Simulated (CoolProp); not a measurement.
The fluid at 391.3 K and 0.271 MPa expands adiabatically to 0.0215 MPa with isentropic efficiency 0.85. The same conditions are run with several fluids, on thermodynamics alone (safety and materials aside).

Computed with CoolProp (reference Helmholtz-energy equation of state of each fluid (n-perfluoropentane: Gao 2022; R1234yf: Lemmon 2022; trans-2-butene: Lemmon 2005; CH3F (R41): Lemmon 2006; R236FA: Pan 2012)).

Rank n-perfluoropentane, R1234yf, trans-2-butene, CH3F (R41), R236FA by work (kJ/kg), highest first.

CH3F (R41) (158), trans-2-butene (111), R1234yf (55.5), R236FA (42.1), n-perfluoropentane (22.8)

| fluid | final temperature (K) | final density (kg/m³) |
|---|---|---|
| n-perfluoropentane | 364.1 | 2.06 |
| R1234yf | 334.2 | 0.885 |
| trans-2-butene | 326.2 | 0.447 |
| CH3F (R41) | 251.0 | 0.352 |
| R236FA | 343.8 | 1.15 |
